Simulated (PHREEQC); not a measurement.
Polishing slurry liquid: speciation

Make-up at 25 °C: 0.2 mol HNO3 and 3.1e-05 mol Fe(NO3)3 per kg of water. Closed to the air; pH follows from the charge balance.

The numbers come from PHREEQC with the ion-association model, phreeqc.dat.

Task: Give the saturation index SI = log(IAP/K) of Goethite (FeOOH), Hematite (Fe2O3), before anything precipitates. Which could form?

Result: Goethite -2.01; Hematite -2.02. All of them are undersaturated. (pH 0.80.)

A positive SI says that a solid can form, not how fast.
